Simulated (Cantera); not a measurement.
Cantera run, input and output.

```python
import numpy as np
import cantera as ct

gas = ct.Solution("gri30.yaml")
gas.TPX = 1148, 1000000, {'C2H4': 0.017, 'O2': 0.029, 'N2': 1}
reactor = ct.IdealGasConstPressureReactor(gas, energy="off", clone=False)
net = ct.ReactorNet([reactor])
net.rtol, net.atol = 1e-08, 1e-18
show = ['C2H4', 'O2', 'CH2O', 'H2O2', 'N2O', 'C2H2', 'CO']
times = np.geomspace(0.0007, 30, 9)

steps = ct.SolutionArray(gas, extra=["t"])
rows = []
print(f"{'t/s':>10s}{'T/K':>9s}{'P/Pa':>11s}" + "".join(f"{s:>11s}" for s in show))
for t in times:
    while net.time < t:
        t_next = net.step()
        steps.append(gas.state, t=t_next)
    rows.append([np.interp(t, steps.t, y) for y in (steps.T, steps.P, *steps(*show).X.T)])
    print(f"{t:10.3e}{rows[-1][0]:9.1f}{rows[-1][1]:11.4g}" + "".join(f"{x:11.3e}" for x in rows[-1][2:]))
rate = np.gradient(steps.T, steps.t)
print("integrator steps:", len(steps.t))
if steps.T.max() > steps.T[0] + 200:
    print(f"time of steepest temperature rise: {steps.t[rate.argmax()]:.4e} s")
gas.TPX = 1148, 1000000, {'C2H4': 0.017, 'O2': 0.029, 'N2': 1}
gas.equilibrate("TP")
print(f"equilibrium (TP): T = {gas.T:.1f} K  " + "  ".join(f"{s} {gas[s].X[0]:.3e}" for s in show))
```

It prints:

```
       t/s      T/K       P/Pa       C2H4         O2       CH2O       H2O2        N2O       C2H2         CO
 7.000e-04   1148.0      1e+06  1.625e-02  2.772e-02  4.538e-11  4.510e-16  7.290e-15  4.687e-08  9.484e-11
 2.655e-03   1148.0      1e+06  1.625e-02  2.772e-02  1.096e-09  2.346e-13  1.391e-13  1.779e-07  2.314e-09
 1.007e-02   1148.0      1e+06  2.085e-03  2.834e-03  1.438e-04  1.480e-06  2.242e-08  1.751e-04  2.251e-02
 3.820e-02   1148.0      1e+06  9.860e-04  3.446e-04  1.431e-05  9.600e-09  2.780e-08  1.630e-04  2.408e-02
 1.449e-01   1148.0      1e+06  7.754e-04  5.334e-05  2.087e-06  3.206e-10  2.471e-08  2.193e-04  2.416e-02
 5.497e-01   1148.0      1e+06  6.962e-04  8.692e-06  3.566e-07  1.589e-11  1.686e-08  2.730e-04  2.410e-02
 2.085e+00   1148.0      1e+06  6.421e-04  5.560e-07  2.726e-08  5.701e-13  4.773e-09  3.180e-04  2.396e-02
 7.909e+00   1148.0      1e+06  6.070e-04  1.593e-10  2.079e-09  2.087e-16  4.444e-11  3.334e-04  2.356e-02
 3.000e+01   1148.0      1e+06  5.827e-04  7.608e-18  1.950e-09  3.744e-17  1.484e-15  2.755e-04  2.222e-02
integrator steps: 2659
equilibrium (TP): T = 1148.0 K  C2H4 1.202e-12  O2 5.998e-19  CH2O 2.126e-09  H2O2 4.272e-19  N2O 5.978e-17  C2H2 2.138e-13  CO 2.120e-02
```

Model: GRI-Mech 3.0 (53 species, 325 reactions), integrated in Cantera. GRI-Mech 3.0 was tuned for natural gas; its chemistry of ethylene as a main component is partial and can be far from experiment. The temperature is held fixed by assumption; the heat of reaction is taken as removed at once.
